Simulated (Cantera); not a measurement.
A perfectly stirred reactor is fed with C2H4 : O2 : N2 = 1 : 3 : 17.7 (molar parts), equivalence ratio 1.0, at 0.300 bar; it is adiabatic with a 675 K inlet, and is followed from long to short residence time, starting on the burning branch (τ in s: 0.099, 0.042, 0.018, 0.0078, 0.0033, 0.0014, 0.00061, 0.00026, 0.00011, 4.7e-05, 2e-05, 8.6e-06).

Computed with Cantera and GRI-Mech 3.0 (53 species, 325 reactions). GRI-Mech 3.0 was tuned for natural gas; its chemistry of ethylene as a main component is partial and can be far from experiment.

x: mole fraction; the columns are a selection and need not sum to one.

```json
[
 {"τ (s)": "0.099", "T (K)": "2082", "x C2H4": "2.58e-6", "x O2": "0.0106", "x H2O": "0.0830", "x CO2": "0.0712", "x NO": "0.000587"},
 {"τ (s)": "0.042", "T (K)": "2033", "x C2H4": "4.62e-6", "x O2": "0.0127", "x H2O": "0.0806", "x CO2": "0.0676", "x NO": "0.000367"},
 {"τ (s)": "0.018", "T (K)": "1978", "x C2H4": "8.46e-6", "x O2": "0.0148", "x H2O": "0.0779", "x CO2": "0.0640", "x NO": "0.000223"},
 {"τ (s)": "0.0078", "T (K)": "1920", "x C2H4": "1.61e-5", "x O2": "0.0168", "x H2O": "0.0751", "x CO2": "0.0608", "x NO": "0.000139"},
 {"τ (s)": "0.0033", "T (K)": "1862", "x C2H4": "3.33e-5", "x O2": "0.0188", "x H2O": "0.0724", "x CO2": "0.0577", "x NO": "8.89e-5"},
 {"τ (s)": "0.0014", "T (K)": "1809", "x C2H4": "…", "x O2": "…", "x H2O": "0.0703", "x CO2": "0.0544", "x NO": "…"},
 {"τ (s)": "0.00061", "T (K)": "1760", "x C2H4": "0.000176", "x O2": "0.0240", "x H2O": "0.0690", "x CO2": "0.0496", "x NO": "3.88e-5"},
 {"τ (s)": "0.00026", "T (K)": "1694", "x C2H4": "0.000533", "x O2": "0.0306", "x H2O": "0.0681", "x CO2": "0.0397", "x NO": "2.27e-5"},
 {"τ (s)": "0.00011", "T (K)": "675", "x C2H4": "0.0461", "x O2": "0.138", "x H2O": "<1e-12", "x CO2": "<1e-12", "x NO": "<1e-12"},
 {"τ (s)": "4.7e-5", "T (K)": "675", "x C2H4": "0.0461", "x O2": "0.138", "x H2O": "<1e-12", "x CO2": "<1e-12", "x NO": "<1e-12"},
 {"τ (s)": "2.0e-5", "T (K)": "675", "x C2H4": "0.0461", "x O2": "0.138", "x H2O": "<1e-12", "x CO2": "<1e-12", "x NO": "<1e-12"},
 {"τ (s)": "8.6e-6", "T (K)": "675", "x C2H4": "0.0461", "x O2": "0.138", "x H2O": "<1e-12", "x CO2": "<1e-12", "x NO": "<1e-12"}
]
```

Q: Some entries are withheld; supply them.

A: 
- 0.0014, x C2H4: 7.38e-5
- 0.0014, x O2: 0.0209
- 0.0014, x NO: 5.83e-5
